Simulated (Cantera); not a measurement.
What does this Cantera script print?

```python
import numpy as np
import cantera as ct

gas_names = """
    CL CLO CL2 N NO NO2 NO3 N2 N2O O O2 O3 Si SiCL SiCL2 SiCL3 SiCL4 SiN SiO SiO2 Si2 Si2N Si3
""".split()
cond_names = """
    Si(cr) Si(L) SiO2(Lqz) SiO2(hqz) SiO2(L) Si2N2O(s) Si3N4(a)
""".split()


# ... load() reads the species with a 1 bar reference pressure and builds the phases ...
atoms = {
    'SiCl4': {'Si': 1, 'CL': 4},
    'O3': {'O': 3},
    'N2': {'N': 2},
    'O2': {'O': 2},
}
top_T = {'Si2N2O(s)': 2100, 'Si3N4(a)': 2400}  # K; cautious upper limits of use, not melting points


# ... equilibrate(T, P, feed) seeds the gas with the atoms and calls Mixture.equilibrate('TP', solver="vcs", rtol=1e-11, max_steps=5000) ...
results = []
feed = {'SiCl4': 1, 'O3': 0.31, 'N2': 1.2, 'O2': 1.9}  # mol
for P in [5, 13, 36, 98, 260, 710, 1900, 5100, 14000, 37000, 100000]:
    for T in [1423, 1473, 1523, 1573, 1623, 1673, 1723, 1773, 1823, 1873, 1923, 1973, 2023, 2073]:
        mix = equilibrate(T, P, feed)
        results.append((T, P, feed, dict(zip(mix.species_names, mix.species_moles))))

for T, P, feed, n in results:
    print(f"{T:7g} {P:10.4g}  " + (" + ".join(c for c in cond_names if n.get(c, 0) > 1e-12) or "gas only"))
```

Output:

```
   1423          5  SiO2(hqz)
   1473          5  SiO2(hqz)
   1523          5  SiO2(hqz)
   1573          5  SiO2(hqz)
   1623          5  SiO2(hqz)
   1673          5  SiO2(hqz)
   1723          5  SiO2(L)
   1773          5  SiO2(L)
   1823          5  SiO2(L)
   1873          5  SiO2(L)
   1923          5  SiO2(L)
   1973          5  SiO2(L)
   2023          5  gas only
   2073          5  gas only
   1423         13  SiO2(hqz)
   1473         13  SiO2(hqz)
   1523         13  SiO2(hqz)
   1573         13  SiO2(hqz)
   1623         13  SiO2(hqz)
   1673         13  SiO2(hqz)
   1723         13  SiO2(L)
   1773         13  SiO2(L)
   1823         13  SiO2(L)
   1873         13  SiO2(L)
   1923         13  SiO2(L)
   1973         13  SiO2(L)
   2023         13  SiO2(L)
   2073         13  gas only
   1423         36  SiO2(hqz)
   1473         36  SiO2(hqz)
   1523         36  SiO2(hqz)
   1573         36  SiO2(hqz)
   1623         36  SiO2(hqz)
   1673         36  SiO2(hqz)
   1723         36  SiO2(L)
   1773         36  SiO2(L)
   1823         36  SiO2(L)
   1873         36  SiO2(L)
   1923         36  SiO2(L)
   1973         36  SiO2(L)
   2023         36  SiO2(L)
   2073         36  SiO2(L)
   1423         98  SiO2(hqz)
   1473         98  SiO2(hqz)
   1523         98  SiO2(hqz)
   1573         98  SiO2(hqz)
   1623         98  SiO2(hqz)
   1673         98  SiO2(hqz)
   1723         98  SiO2(L)
   1773         98  SiO2(L)
   1823         98  SiO2(L)
   1873         98  SiO2(L)
   1923         98  SiO2(L)
   1973         98  SiO2(L)
   2023         98  SiO2(L)
   2073         98  SiO2(L)
   1423        260  SiO2(hqz)
   1473        260  SiO2(hqz)
   1523        260  SiO2(hqz)
   1573        260  SiO2(hqz)
   1623        260  SiO2(hqz)
   1673        260  SiO2(hqz)
   1723        260  SiO2(L)
   1773        260  SiO2(L)
   1823        260  SiO2(L)
   1873        260  SiO2(L)
   1923        260  SiO2(L)
   1973        260  SiO2(L)
   2023        260  SiO2(L)
   2073        260  SiO2(L)
   1423        710  SiO2(hqz)
   1473        710  SiO2(hqz)
   1523        710  SiO2(hqz)
   1573        710  SiO2(hqz)
   1623        710  SiO2(hqz)
   1673        710  SiO2(hqz)
   1723        710  SiO2(L)
   1773        710  SiO2(L)
   1823        710  SiO2(L)
   1873        710  SiO2(L)
   1923        710  SiO2(L)
   1973        710  SiO2(L)
   2023        710  SiO2(L)
   2073        710  SiO2(L)
   1423       1900  SiO2(hqz)
   1473       1900  SiO2(hqz)
   1523       1900  SiO2(hqz)
   1573       1900  SiO2(hqz)
   1623       1900  SiO2(hqz)
   1673       1900  SiO2(hqz)
   1723       1900  SiO2(L)
   1773       1900  SiO2(L)
   1823       1900  SiO2(L)
   1873       1900  SiO2(L)
   1923       1900  SiO2(L)
   1973       1900  SiO2(L)
   2023       1900  SiO2(L)
   2073       1900  SiO2(L)
   1423       5100  SiO2(hqz)
   1473       5100  SiO2(hqz)
   1523       5100  SiO2(hqz)
   1573       5100  SiO2(hqz)
   1623       5100  SiO2(hqz)
   1673       5100  SiO2(hqz)
   1723       5100  SiO2(L)
   1773       5100  SiO2(L)
   1823       5100  SiO2(L)
   1873       5100  SiO2(L)
   1923       5100  SiO2(L)
   1973       5100  SiO2(L)
   2023       5100  SiO2(L)
   2073       5100  SiO2(L)
   1423    1.4e+04  SiO2(hqz)
   1473    1.4e+04  SiO2(hqz)
   1523    1.4e+04  SiO2(hqz)
   1573    1.4e+04  SiO2(hqz)
   1623    1.4e+04  SiO2(hqz)
   1673    1.4e+04  SiO2(hqz)
   1723    1.4e+04  SiO2(L)
   1773    1.4e+04  SiO2(L)
   1823    1.4e+04  SiO2(L)
   1873    1.4e+04  SiO2(L)
   1923    1.4e+04  SiO2(L)
   1973    1.4e+04  SiO2(L)
   2023    1.4e+04  SiO2(L)
   2073    1.4e+04  SiO2(L)
   1423    3.7e+04  SiO2(hqz)
   1473    3.7e+04  SiO2(hqz)
   1523    3.7e+04  SiO2(hqz)
   1573    3.7e+04  SiO2(hqz)
   1623    3.7e+04  SiO2(hqz)
   1673    3.7e+04  SiO2(hqz)
   1723    3.7e+04  SiO2(L)
   1773    3.7e+04  SiO2(L)
   1823    3.7e+04  SiO2(L)
   1873    3.7e+04  SiO2(L)
   1923    3.7e+04  SiO2(L)
   1973    3.7e+04  SiO2(L)
   2023    3.7e+04  SiO2(L)
   2073    3.7e+04  SiO2(L)
   1423      1e+05  SiO2(hqz)
   1473      1e+05  SiO2(hqz)
   1523      1e+05  SiO2(hqz)
   1573      1e+05  SiO2(hqz)
   1623      1e+05  SiO2(hqz)
   1673      1e+05  SiO2(hqz)
   1723      1e+05  SiO2(L)
   1773      1e+05  SiO2(L)
   1823      1e+05  SiO2(L)
   1873      1e+05  SiO2(L)
   1923      1e+05  SiO2(L)
   1973      1e+05  SiO2(L)
   2023      1e+05  SiO2(L)
   2073      1e+05  SiO2(L)
```

These are equilibrium values from Cantera (NASA tables, ideal gas, pure condensed phases), not measurements of a reactor. The tables' values for SiCl3 are old estimates. The tables hold silica as quartz up to 1696 K and as liquid above; real silica turns to tridymite and cristobalite and melts near 1996 K.
